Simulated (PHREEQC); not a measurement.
PHREEQC input (ion-association model, phreeqc.dat):

```
SOLUTION 1
  temp 25
  units mol/kgw
  pH 7 charge
  F 0.035
  B 0.00132
  Na 0.08866
  Cl 0.088
END
```

Output:

```
Initial solution 1.

-----------------------------Solution composition------------------------------

	Elements           Molality       Moles

	B                 1.320e-03   1.320e-03
	Cl                8.800e-02   8.800e-02
	F                 3.500e-02   3.500e-02
	Na                8.866e-02   8.866e-02

----------------------------Description of solution----------------------------

                                       pH  =   2.323      Charge balance
                                       pe  =   4.000
    Specific Conductance (µS/cm,  25°C)  = 11206
                        Density (g/cm³)  =   1.00107
                               Volume (L)  =   1.00479
                        Activity of water  =   0.996
                 Ionic strength (mol/kgw)  =   9.427e-02
                       Mass of water (kg)  =   1.000e+00
                 Total alkalinity (eq/kg)  =  -3.434e-02
                       Temperature (°C)  =  25.00
                  Electrical balance (eq)  =  -1.604e-17
 Percent error, 100*(Cat-|An|)/(Cat+|An|)  =  -0.00
                               Iterations  =  13
                                  Total H  = 1.110429e+02
                                  Total O  = 5.550624e+01

----------------------------Distribution of species----------------------------

                                               Log       Log       Log    mole V
   Species          Molality    Activity  Molality  Activity     Gamma  cm³/mol

   H+              5.747e-03   4.758e-03    -2.241    -2.323    -0.082      0.00
   OH-             2.767e-12   2.120e-12   -11.558   -11.674    -0.116     -3.75
   H2O             5.551e+01   9.964e-01     1.744    -0.002     0.000     18.07
B             1.320e-03
   BF4-            1.299e-03   1.019e-03    -2.886    -2.992    -0.105     (0)
   BF3OH-          1.924e-05   1.510e-05    -4.716    -4.821    -0.105     (0)
   BF2(OH)2-       1.059e-06   8.308e-07    -5.975    -6.080    -0.105     (0)
   H3BO3           3.313e-07   3.386e-07    -6.480    -6.470     0.009     39.23
   BF(OH)3-        5.963e-10   4.678e-10    -9.225    -9.330    -0.105     (0)
   H2BO3-          5.219e-14   4.095e-14   -13.282   -13.388    -0.105     (0)
Cl            8.800e-02
   Cl-             8.800e-02   6.784e-02    -1.056    -1.169    -0.113     18.33
F             3.500e-02
   HF              2.423e-02   2.477e-02    -1.616    -1.606     0.009     12.50
   F-              4.531e-03   3.471e-03    -2.344    -2.460    -0.116     -1.06
   BF4-            1.299e-03   1.019e-03    -2.886    -2.992    -0.105     (0)
   HF2-            4.204e-04   3.298e-04    -3.376    -3.482    -0.105     22.32
   NaF             1.364e-04   1.394e-04    -3.865    -3.856     0.009      7.26
   BF3OH-          1.924e-05   1.510e-05    -4.716    -4.821    -0.105     (0)
   BF2(OH)2-       1.059e-06   8.308e-07    -5.975    -6.080    -0.105     (0)
   BF(OH)3-        5.963e-10   4.678e-10    -9.225    -9.330    -0.105     (0)
H(0)          3.136e-16
   H2              1.568e-16   1.602e-16   -15.805   -15.795     0.009     28.61
Na            8.866e-02
   Na+             8.852e-02   6.980e-02    -1.053    -1.156    -0.103     -1.10
   NaF             1.364e-04   1.394e-04    -3.865    -3.856     0.009      7.26
   NaOH            1.448e-23   1.480e-23   -22.839   -22.830     0.009     (0)
O(0)          0.000e+00
   O2              0.000e+00   0.000e+00   -60.802   -60.793     0.009     30.40

------------------------------Saturation indices-------------------------------

  Phase               SI** log IAP   log K(298 K,   1 atm)

  H2(g)           -12.69    -15.80   -3.10  H2
  H2O(g)           -1.50     -0.00    1.50  H2O
  Halite           -3.89     -2.32    1.57  NaCl
  O2(g)           -57.90    -60.79   -2.89  O2

**For a gas, SI = log10(fugacity). Fugacity = pressure * phi / 1 atm.
  For ideal gases, phi = 1.
```

This is a speciation only: nothing precipitates in the calculation. Real BF4- forms and hydrolyses slowly; the run takes it at equilibrium. Rows of some solids may be left out of the saturation table. The pe isn't typed and stays at its default of 4, so the indices of metals, sulfur and redox gases mean little.
